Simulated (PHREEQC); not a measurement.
PHREEQC input (ion-association model, wateq4f.dat):

```
SOLUTION 1
  temp 51
  units mol/kgw
  pH 7 charge
  Cl 0.02
  Cu(2) 0.01
  F 0.00023
  Na 0.00023
  B 0.15
END
```

Output (species under 1e-10 mol/kgw left out):

```
Initial solution 1.

-----------------------------Solution composition------------------------------

	Elements           Molality       Moles

	B                 1.500e-01   1.500e-01
	Cl                2.000e-02   2.000e-02
	Cu(2)             1.000e-02   1.000e-02
	F                 2.300e-04   2.300e-04
	Na                2.300e-04   2.300e-04

----------------------------Description of solution----------------------------

                                       pH  =   4.510      Charge balance
                                       pe  =   4.000
                        Activity of water  =   0.997
                 Ionic strength (mol/kgw)  =   2.851e-02
                       Mass of water (kg)  =   1.000e+00
                 Total alkalinity (eq/kg)  =   6.305e-13
                       Temperature (°C)  =  51.00
                  Electrical balance (eq)  =   9.412e-13
 Percent error, 100*(Cat-|An|)/(Cat+|An|)  =   0.00
                               Iterations  =  11
                                  Total H  = 1.114625e+02
                                  Total O  = 5.595626e+01

----------------------------Distribution of species----------------------------

                                               Log       Log       Log    mole V
   Species          Molality    Activity  Molality  Activity     Gamma  cm³/mol

   H+              3.553e-05   3.094e-05    -4.449    -4.510    -0.060      0.00
   OH-             2.158e-09   1.813e-09    -8.666    -8.742    -0.076     (0)
   H2O             5.551e+01   9.969e-01     1.744    -0.001     0.000     18.24
B             1.500e-01
   H3BO3           1.500e-01   1.510e-01    -0.824    -0.821     0.003     (0)
   BF(OH)3-        1.352e-05   1.126e-05    -4.869    -4.948    -0.079     (0)
   BF2(OH)2-       6.353e-06   5.293e-06    -5.197    -5.276    -0.079     (0)
   H2BO3-          5.215e-06   4.344e-06    -5.283    -5.362    -0.079     (0)
   BF3OH-          2.036e-08   1.696e-08    -7.691    -7.771    -0.079     (0)
   BF4-            3.638e-10   3.031e-10    -9.439    -9.518    -0.079     (0)
Cl            2.000e-02
   Cl-             1.917e-02   1.613e-02    -1.717    -1.792    -0.075     (0)
   CuCl+           8.112e-04   6.844e-04    -3.091    -3.165    -0.074     (0)
   CuCl2           7.626e-06   7.676e-06    -5.118    -5.115     0.003     (0)
   CuCl3-          7.953e-10   6.710e-10    -9.099    -9.173    -0.074     (0)
Cu(2)         1.000e-02
   Cu+2            9.114e-03   4.888e-03    -2.040    -2.311    -0.271     (0)
   CuCl+           8.112e-04   6.844e-04    -3.091    -3.165    -0.074     (0)
   Cu2(OH)2+2      2.281e-05   1.167e-05    -4.642    -4.933    -0.291     (0)
   CuF+            1.911e-05   1.616e-05    -4.719    -4.792    -0.073     (0)
   CuCl2           7.626e-06   7.676e-06    -5.118    -5.115     0.003     (0)
   CuOH+           1.867e-06   1.575e-06    -5.729    -5.803    -0.074     (0)
   Cu(OH)2         1.054e-07   1.061e-07    -6.977    -6.974     0.003     (0)
   CuCl3-          7.953e-10   6.710e-10    -9.099    -9.173    -0.074     (0)
F             2.300e-04
   F-              1.736e-04   1.459e-04    -3.760    -3.836    -0.076     (0)
   CuF+            1.911e-05   1.616e-05    -4.719    -4.792    -0.073     (0)
   BF(OH)3-        1.352e-05   1.126e-05    -4.869    -4.948    -0.079     (0)
   HF              1.099e-05   1.106e-05    -4.959    -4.956     0.003     (0)
   BF2(OH)2-       6.353e-06   5.293e-06    -5.197    -5.276    -0.079     (0)
   BF3OH-          2.036e-08   1.696e-08    -7.691    -7.771    -0.079     (0)
   NaF             1.626e-08   1.637e-08    -7.789    -7.786     0.003     (0)
   HF2-            8.345e-09   7.012e-09    -8.079    -8.154    -0.076     (0)
   BF4-            3.638e-10   3.031e-10    -9.439    -9.518    -0.079     (0)
   H2F2            1.186e-10   1.194e-10    -9.926    -9.923     0.003     (0)
Na            2.300e-04
   Na+             2.300e-04   1.950e-04    -3.638    -3.710    -0.072     (0)
   NaF             1.626e-08   1.637e-08    -7.789    -7.786     0.003     (0)

------------------------------Saturation indices-------------------------------

  Phase               SI** log IAP   log K(324 K,   1 atm)

  Atacamite         0.87      7.11    6.24  Cu2(OH)3Cl
  Cu(OH)2          -1.04      6.71    7.74  Cu(OH)2
  CuF2             -8.58     -9.98   -1.40  CuF2
  CuF2:2H2O        -5.22     -9.99   -4.76  CuF2:2H2O
  H2(g)           -17.02    -20.27   -3.25  H2
  H2O(g)           -0.89     -0.00    0.89  H2O
  Halite           -7.14     -5.50    1.64  NaCl
  Melanothallite   -8.90     -5.90    3.01  CuCl2
  O2(g)           -41.09    -44.12   -3.03  O2
  Tenorite         -0.02      6.71    6.72  CuO

**For a gas, SI = log10(fugacity). Fugacity = pressure * phi / 1 atm.
  For ideal gases, phi = 1.
```

This is a speciation only: nothing precipitates in the calculation. The solution is supersaturated, for example in Atacamite, so a real one may precipitate; this is no full list. Complexes and solids missing from the database can't appear. Constants without temperature data keep their 25 °C values here. Real BF4- forms and hydrolyses slowly; the run takes it at equilibrium. Rows of some solids may be left out of the saturation table. The pe isn't typed and stays at its default of 4, so the indices of metals, sulfur and redox gases mean little. Solids whose constants lack an enthalpy keep their 25 °C log K in the table.
